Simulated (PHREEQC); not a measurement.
Predominance of Fe at 25 °C: total Fe 4e-05 mol/kgw, in an inert sodium salt; pH is set by adding NaOH or an inert acid, and the ionic strength runs from 0.0011 to 0.14 mol/kgw over the map. No CO2 enters from the air. The second axis is pe, inside the stability field of water, with full redox equilibrium. The run lets Goethite, Magnetite precipitate or redissolve, and no other solid.  Each point names the form that holds most of the Fe.

The numbers come from PHREEQC with the ion-association model, wateq4f.dat.

At pe = 14, how does the predominant form change with pH (grid from 1 to 6, step 1)?

Fe+3 at pH 1; Goethite (solid) at pH 2 to 6.

At pe = 15.5, how does the predominant form change with pH (grid from 1 to 4, step 1)?

Fe+3 at pH 1; Goethite (solid) at pH 2 to 4.

Phases and species missing from the database can't appear, and slow reactions may keep a real system off this map.  Solid Fe(OH)2 and iron metal are not in the database.
